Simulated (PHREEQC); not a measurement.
# Brine

A solution holds 0.39 mol/kgw Na2SO4 and 1.9 mol/kgw NaCl, at 25 °C. It is in equilibrium with CO2 at log p = 0 (atm). Otherwise closed; pH follows from the charge balance.

All values are PHREEQC results (Pitzer model, pitzer.dat), not measurements.

**Question.** Give the saturation index SI = log(IAP/K) of Nahcolite (NaHCO3), Mirabilite (Na2SO4:10H2O), before anything precipitates. Which could form?

**Answer.** Nahcolite -3.23; Mirabilite -0.57. All of them are undersaturated. (pH 3.93.)

In brines, pH and single-ion activities rest on the MacInnes convention.

A positive SI says that a solid can form, not how fast.
